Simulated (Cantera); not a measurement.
Source: NASA polynomial tables (part measured, part estimated), evaluated in Cantera. Values are per mole of reaction as written; species without (g) are pure solids or liquids, kept so even where they would boil at 1 bar.

Problem. Between 400 and 775 K, where is each reaction favourable under standard conditions?
- 2 NH3(g) + 4 HgO → 2 NO2(g) + 4 Hg + 3 H2(g)

Solution. 
- 2 NH3(g) + 4 HgO → 2 NO2(g) + 4 Hg + 3 H2(g): ΔG° is 319 kJ at 400 K and 127 kJ at 775 K; it stays positive (K < 1). ΔH° is 519 kJ and ΔS° 506 J/K at 775 K.
